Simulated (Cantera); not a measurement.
Feed: 1 mol HMDSO, 2.5 mol N2O, 0.46 mol H2.

Equilibrium computed with Cantera from the NASA thermochemical tables; the gas is ideal and each condensed phase is pure. Candidate condensed phases: C, C6H6, C7H8, C8H18, H2O, Si, SiC, SiO2, Si2N2O, Si3N4; 151 gas species. The feed counts by its element totals alone. Mutual solubility and eutectic melting of coexisting phases are not modelled. Kinetics and transport are ignored.

Stable condensed phases, one row left out:

```
T in K \ P in Pa
              5     26    140    710   3700  19000 100000
   1823       A      A      A      A      A      A      A
   1773       A      A      A      A      A      A      B
   1748       A      A      A      A      A      A      B
   1723       A      A      A      A      A      A      B
   1698       A      A      A      A      A      A      B
   1673       A      A      A      A      A      B      B
   1648       A      A      A      A      A      B      B
   1623       A      A      A      A      A      B      B
   1598       A      A      A      A      A      B      B
   1573       A      A      A      A      C      B      B
```

A: C + SiC; B: C + Si2N2O; C: C + SiC + Si2N2O.

Task: Give the row for 1798 K.

Result: 5: C + SiC; 26: C + SiC; 140: C + SiC; 710: C + SiC; 3700: C + SiC; 19000: C + SiC; 100000: C + SiC + Si2N2O.
